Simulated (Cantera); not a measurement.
Cantera with NASA thermochemical tables; ideal gases at 1 bar, condensed phases pure. Values are per mole of reaction as written; species without (g) are pure solids or liquids, kept so even where they would boil at 1 bar.

Ti + 4 HCl(g) → TiCl4(g) + 2 H2(g)

```tsv
T (K)	ΔH° (kJ)	ΔS° (J/K)	ΔG° (kJ)	log10 K
300	-393.9	-162.0	-345.3	60.12
423	-392.1	-157.1	-325.7	40.22
448	-391.7	-156.2	-321.8	37.52
473	?	?	?	?
498	?	?	?	?
523	-390.5	-153.6	-310.2	30.98
548	-390.1	-152.8	-306.3	29.20
```

Task: Fill in the missing entries.

Result: 
- 473, ΔH° (kJ): -391.3
- 473, ΔS° (J/K): -155.2
- 473, ΔG° (kJ): -317.9
- 473, log10 K: 35.10
- 498, ΔH° (kJ): -390.9
- 498, ΔS° (J/K): -154.4
- 498, ΔG° (kJ): -314.0
- 498, log10 K: 32.94
